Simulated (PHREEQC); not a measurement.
Dissolve 0.0024 mol/kgw HCl, 6.5e-05 mol/kgw ZnSO4 and 0.12 mol/kgw Na2SO4 at 25 °C. Closed to the air; pH follows from the charge balance.

Model: ion-association model, wateq4f.dat, run in PHREEQC.

Problem. Give the saturation index SI = log(IAP/K) of Halite (NaCl), Mirabilite (Na2SO4:10H2O), Goslarite (ZnSO4:7H2O), before anything precipitates. Which could form?

Solution. Halite -5.18; Mirabilite -2.16; Goslarite -4.96. All of them are undersaturated. (pH 3.27.)
